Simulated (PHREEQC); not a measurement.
Consider water at 25 °C with 100 mmol/kgw AlCl3. Closed to the air; pH follows from the charge balance.

Equilibrium calculation in PHREEQC: ion-association model, phreeqc.dat.

Task: Give the saturation index SI = log(IAP/K) of Gibbsite (Al(OH)3), Al(OH)3(a) (Al(OH)3), before anything precipitates. Which could form?

Result: Gibbsite -0.39; Al(OH)3(a) -3.08. All of them are undersaturated. (pH 3.27.)
